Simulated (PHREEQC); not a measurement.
Part of a PHREEQC output (ion-association model, phreeqc.dat) (species under 1e-09 mol/kgw left out):

```
Initial solution 1.

-----------------------------Solution composition------------------------------

	Elements           Molality       Moles

	Mg                1.500e-03   1.500e-03
	S(6)              1.500e-03   1.500e-03

----------------------------Description of solution----------------------------

                                       pH  =   7.037      Charge balance
                                       pe  =   4.000
    Specific Conductance (µS/cm,  20°C)  = 278
                        Density (g/cm³)  =   0.99839
                               Volume (L)  =   1.00179
                        Activity of water  =   1.000
                 Ionic strength (mol/kgw)  =   5.228e-03
                       Mass of water (kg)  =   1.000e+00
                 Total alkalinity (eq/kg)  =  -1.115e-19
                       Temperature (°C)  =  20.00
                  Electrical balance (eq)  =  -3.873e-16
 Percent error, 100*(Cat-|An|)/(Cat+|An|)  =  -0.00
                               Iterations  =   4
                                  Total H  = 1.110124e+02
                                  Total O  = 5.551222e+01

----------------------------Distribution of species----------------------------

                                               Log       Log       Log    mole V
   Species          Molality    Activity  Molality  Activity     Gamma  cm³/mol

   H+              9.838e-08   9.179e-08    -7.007    -7.037    -0.030      0.00
   OH-             8.061e-08   7.458e-08    -7.094    -7.127    -0.034     -4.29
   H2O             5.551e+01   1.000e+00     1.744    -0.000     0.000     18.05
Mg            1.500e-03
   Mg+2            1.307e-03   9.725e-04    -2.884    -3.012    -0.128    -21.51
   MgSO4           1.931e-04   1.933e-04    -3.714    -3.714     0.001      5.63
   MgOH+           2.614e-08   2.430e-08    -7.583    -7.614    -0.032     (0)
S(6)          1.500e-03
   SO4-2           1.307e-03   9.666e-04    -2.884    -3.015    -0.131     13.94
   MgSO4           1.931e-04   1.933e-04    -3.714    -3.714     0.001      5.63
   HSO4-           8.370e-09   7.752e-09    -8.077    -8.111    -0.033     39.94

------------------------------Saturation indices-------------------------------

  Phase               SI** log IAP   log K(293 K,   1 atm)

  H2(g)           -22.11    -25.20   -3.09  H2
  H2O(g)           -1.63     -0.00    1.63  H2O
  O2(g)           -40.76    -43.62   -2.85  O2

**For a gas, SI = log10(fugacity). Fugacity = pressure * phi / 1 atm.
  For ideal gases, phi = 1.
```

What share of the S does its main species hold, and what mean charge does dissolved S carry?

SO4-2 holds 87 % of the S; over all its species the charge per S is -1.74.

Precipitation was switched off in this run. Complexes and solids missing from the database can't appear. Rows of some solids may be left out of the saturation table. The pe isn't typed and stays at its default of 4, so the indices of metals, sulfur and redox gases mean little.
